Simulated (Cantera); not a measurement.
Standard-state values (1 bar) from the NASA 1993 polynomials, evaluated with Cantera. Values are per mole of reaction as written; species without (g) are pure solids or liquids, kept so even where they would boil at 1 bar.

NO₂(g) + Cr₂O₃ → 5 O(g) + Cr₂N

```csv
T (K),ΔH° (kJ),ΔS° (J/K),ΔG° (kJ),log10 K
1598,___,___,___,___
1623,___,___,___,___
1648,2246.2,583.3,1284.9,-40.73
1673,2246.7,583.6,1270.3,-39.66
1698,___,___,___,___
1723,___,___,___,___
```

Q: Some entries are withheld; supply them.

A: 
- 1598, ΔH° (kJ): 2245.1
- 1598, ΔS° (J/K): 582.6
- 1598, ΔG° (kJ): 1314.1
- 1598, log10 K: -42.95
- 1623, ΔH° (kJ): 2245.6
- 1623, ΔS° (J/K): 582.9
- 1623, ΔG° (kJ): 1299.5
- 1623, log10 K: -41.82
- 1698, ΔH° (kJ): 2247.2
- 1698, ΔS° (J/K): 583.9
- 1698, ΔG° (kJ): 1255.8
- 1698, log10 K: -38.63
- 1723, ΔH° (kJ): 2247.8
- 1723, ΔS° (J/K): 584.2
- 1723, ΔG° (kJ): 1241.2
- 1723, log10 K: -37.63
